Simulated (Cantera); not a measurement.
What does this Cantera script print?

```python
import numpy as np
import cantera as ct

gas_names = """
    TiCL3 CH4 CHCL3 H2
""".split()
cond_names = """
    TiC(s) TiC(L)
""".split()


# ... load() reads the species with a 1 bar reference pressure and builds the phases ...
species = {s.name: s for s in load("nasa_gas.yaml", gas_names) + load("nasa_condensed.yaml", cond_names)}
# Each term lists the table entries of one substance; the one whose range holds T is used.
reactions = {
    '2 TiCl3(g) + 4 CH4(g) = 2 TiC + 2 CHCl3(g) + 7 H2(g)':
        [(-2, ['TiCL3']), (-4, ['CH4']), (2, ['TiC(s)', 'TiC(L)']), (2, ['CHCL3']), (7, ['H2'])],
}


def pick(names, T):
    return next(species[n] for n in names if species[n].thermo.min_temp <= T <= species[n].thermo.max_temp)


results = []
for label, terms in reactions.items():
    print(label)
    print("     T/K   dH/kJ  dS/(J/K)   dG/kJ   log10 K")
    for T in [300, 2550, 2600, 2650, 2700, 2750, 2800, 2850, 2900]:
        used = [(nu, pick(names, T)) for nu, names in terms]
        dH = sum(nu * s.thermo.h(T) for nu, s in used) / 1e6
        dS = sum(nu * s.thermo.s(T) for nu, s in used) / 1e3
        dG = dH - T * dS / 1e3
        logK = -dG * 1e6 / (ct.gas_constant * T * np.log(10))
        results.append((label, T, dH, dS, dG, logK, [s.name for _, s in used]))
        print(f"{T:8g} {dH:8.1f} {dS:8.1f} {dG:8.1f} {logK:8.2f}")
```

Output:

```
2 TiCl3(g) + 4 CH4(g) = 2 TiC + 2 CHCl3(g) + 7 H2(g)
     T/K   dH/kJ  dS/(J/K)   dG/kJ   log10 K
     300    803.2    176.0    750.4  -130.66
    2550    865.9    292.9    119.0    -2.44
    2600    865.3    292.7    104.3    -2.10
    2650    864.8    292.5     89.7    -1.77
    2700    864.3    292.3     75.1    -1.45
    2750    863.8    292.1     60.5    -1.15
    2800    863.4    292.0     45.9    -0.86
    2850    862.9    291.8     31.3    -0.57
    2900    862.5    291.7     16.7    -0.30
```

Source: NASA polynomial tables (part measured, part estimated), evaluated in Cantera. TiC: taken at fixed stoichiometry. Condensed species are held in their standard states even where they would react or evaporate.
